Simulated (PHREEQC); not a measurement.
Acid mine or pickling water: an equilibrium model

A made-up water analysis in mg/kgw, 20 °C, pH 2.85, pe 10.6: Na 19.9; K 2.69; Ca 23.4; Mg 36.2; Cl 65.3; S(6) as SO4 286; Ba 2.75; Zn 0.227.

Valence states are taken as typed.

All values are PHREEQC results (ion-association model, phreeqc.dat), not measurements.

Each row changes one thing in this solution. This is a speciation only: nothing precipitates in the calculation.

```
case                                             ionic strength (mol/kgw)  SO4-2 (mol/kgw)  Mg+2 (mol/kgw)  Ca+2 (mol/kgw)  HSO4- (mol/kgw)  Ba+2 (mol/kgw)  SI of Gypsum (CaSO4:2H2O)  SI of Barite (BaSO4)
-----------------------------------------------  ------------------------  ---------------  --------------  --------------  ---------------  --------------  -------------------------  --------------------
as made                                                            0.0105          0.00239         0.00122        0.000494         0.000217         1.31e-5                      -1.70                 +2.03
all concentrations times 3 at the same typed pH                    0.0275          0.00659         0.00318         0.00131         0.000517         3.07e-5                      -1.01                 +2.66
S(6) from 286 to 858 mg/kgw                                        0.0204          0.00757        0.000969        0.000404         0.000625         8.84e-6                      -1.40                 +2.24
```

Some of these states are supersaturated (in Barite, for instance).
